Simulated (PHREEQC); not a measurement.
PHREEQC input (ion-association model, wateq4f.dat):

```
SOLUTION 1
  temp 20
  units mol/kgw
  pH 7 charge
  Cl 0.0011
  S(6) 5.3e-05
  Ni 5.3e-05
END
```

Output (species under 1e-08 mol/kgw left out):

```
Initial solution 1.

-----------------------------Solution composition------------------------------

	Elements           Molality       Moles

	Cl                1.100e-03   1.100e-03
	Ni                5.300e-05   5.300e-05
	S(6)              5.300e-05   5.300e-05

----------------------------Description of solution----------------------------

                                       pH  =   2.977      Charge balance
                                       pe  =   4.000
                        Activity of water  =   1.000
                 Ionic strength (mol/kgw)  =   1.302e-03
                       Mass of water (kg)  =   1.000e+00
                 Total alkalinity (eq/kg)  =  -1.100e-03
                       Temperature (°C)  =  20.00
                  Electrical balance (eq)  =   1.847e-13
 Percent error, 100*(Cat-|An|)/(Cat+|An|)  =   0.00
                               Iterations  =   5
                                  Total H  = 1.110135e+02
                                  Total O  = 5.550643e+01

----------------------------Distribution of species----------------------------

                                               Log       Log       Log    mole V
   Species          Molality    Activity  Molality  Activity     Gamma  cm³/mol

   H+              1.096e-03   1.055e-03    -2.960    -2.977    -0.016      0.00
   H2O             5.551e+01   1.000e+00     1.744    -0.000     0.000     18.05
Cl            1.100e-03
   Cl-             1.100e-03   1.056e-03    -2.959    -2.976    -0.018     (0)
   NiCl+           1.236e-07   1.187e-07    -6.908    -6.925    -0.017     (0)
Ni            5.300e-05
   Ni+2            5.253e-05   4.474e-05    -4.280    -4.349    -0.070     (0)
   NiSO4           3.466e-07   3.467e-07    -6.460    -6.460     0.000     (0)
   NiCl+           1.236e-07   1.187e-07    -6.908    -6.925    -0.017     (0)
S(6)          5.300e-05
   SO4-2           4.867e-05   4.152e-05    -4.313    -4.382    -0.069     (0)
   HSO4-           3.984e-06   3.828e-06    -5.400    -5.417    -0.017     (0)
   NiSO4           3.466e-07   3.467e-07    -6.460    -6.460     0.000     (0)

------------------------------Saturation indices-------------------------------

  Phase               SI** log IAP   log K(293 K,   1 atm)

  Bunsenite       -11.14      1.60   12.75  NiO
  H2(g)           -13.95    -17.08   -3.13  H2
  H2O(g)           -1.64     -0.00    1.64  H2O
  Morenosite       -6.33     -8.73   -2.40  NiSO4:7H2O
  Ni(OH)2          -8.82      1.60   10.42  Ni(OH)2
  Ni4(OH)6SO4     -35.92     -3.92   32.00  Ni4(OH)6SO4
  O2(g)           -57.00    -59.86   -2.85  O2
  Retgersite       -6.68     -8.73   -2.05  NiSO4:6H2O

**For a gas, SI = log10(fugacity). Fugacity = pressure * phi / 1 atm.
  For ideal gases, phi = 1.
```

Precipitation was switched off in this run. Rows of some solids may be left out of the saturation table. The pe isn't typed and stays at its default of 4, so the indices of metals, sulfur and redox gases mean little.
